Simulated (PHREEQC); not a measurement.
Part of a PHREEQC output (ion-association model, phreeqc.dat) (species under 1e-09 mol/kgw left out):

```
Initial solution 1.

-----------------------------Solution composition------------------------------

	Elements           Molality       Moles

	Cl                2.082e-02   2.082e-02
	Na                1.900e-02   1.900e-02
	Zn                9.100e-04   9.100e-04

----------------------------Description of solution----------------------------

                                       pH  =   6.035      Charge balance
                                       pe  =   4.000
    Specific Conductance (µS/cm,  25°C)  = 2373
                        Density (g/cm³)  =   0.99794
                               Volume (L)  =   1.00330
                        Activity of water  =   0.999
                 Ionic strength (mol/kgw)  =   2.167e-02
                       Mass of water (kg)  =   1.000e+00
                 Total alkalinity (eq/kg)  =   5.100e-16
                       Temperature (°C)  =  25.00
                  Electrical balance (eq)  =   1.015e-14
 Percent error, 100*(Cat-|An|)/(Cat+|An|)  =   0.00
                               Iterations  =   5
                                  Total H  = 1.110124e+02
                                  Total O  = 5.550622e+01

----------------------------Distribution of species----------------------------

                                               Log       Log       Log    mole V
   Species          Molality    Activity  Molality  Activity     Gamma  cm³/mol

   H+              1.041e-06   9.232e-07    -5.982    -6.035    -0.052      0.00
   OH-             1.270e-08   1.096e-08    -7.896    -7.960    -0.064     -3.98
   H2O             5.551e+01   9.993e-01     1.744    -0.000     0.000     18.07
Cl            2.082e-02
   Cl-             2.079e-02   1.796e-02    -1.682    -1.746    -0.064     18.18
   ZnCl+           2.819e-05   2.439e-05    -4.550    -4.613    -0.063    -13.89
   ZnCl2           4.564e-07   4.587e-07    -6.341    -6.338     0.002    102.03
   ZnOHCl          3.231e-07   3.248e-07    -6.491    -6.488     0.002     (0)
   ZnCl3-          1.069e-08   9.245e-09    -7.971    -8.034    -0.063     16.93
Na            1.900e-02
   Na+             1.900e-02   1.651e-02    -1.721    -1.782    -0.061     -1.31
Zn            9.100e-04
   Zn+2            8.803e-04   5.044e-04    -3.055    -3.297    -0.242    -25.03
   ZnCl+           2.819e-05   2.439e-05    -4.550    -4.613    -0.063    -13.89
   ZnOH+           6.908e-07   5.987e-07    -6.161    -6.223    -0.062     (0)
   ZnCl2           4.564e-07   4.587e-07    -6.341    -6.338     0.002    102.03
   ZnOHCl          3.231e-07   3.248e-07    -6.491    -6.488     0.002     (0)
   ZnCl3-          1.069e-08   9.245e-09    -7.971    -8.034    -0.063     16.93
   Zn(OH)2         7.403e-09   7.440e-09    -8.131    -8.128     0.002     (0)

------------------------------Saturation indices-------------------------------

  Phase               SI** log IAP   log K(298 K,   1 atm)

  H2(g)           -20.12    -23.22   -3.10  H2
  H2O(g)           -1.50     -0.00    1.50  H2O
  Halite           -5.10     -3.53    1.57  NaCl
  O2(g)           -43.05    -45.94   -2.89  O2
  Zn(OH)2(e)       -2.73      8.77   11.50  Zn(OH)2

**For a gas, SI = log10(fugacity). Fugacity = pressure * phi / 1 atm.
  For ideal gases, phi = 1.
```

### Question
What share of the Zn does its main species hold, and what mean charge does dissolved Zn carry?

### Answer
Zn+2 holds 97 % of the Zn; over all its species the charge per Zn is 1.97.

No solid was allowed to form. Rows of some solids may be left out of the saturation table. The pe isn't typed and stays at its default of 4, so the indices of metals, sulfur and redox gases mean little.
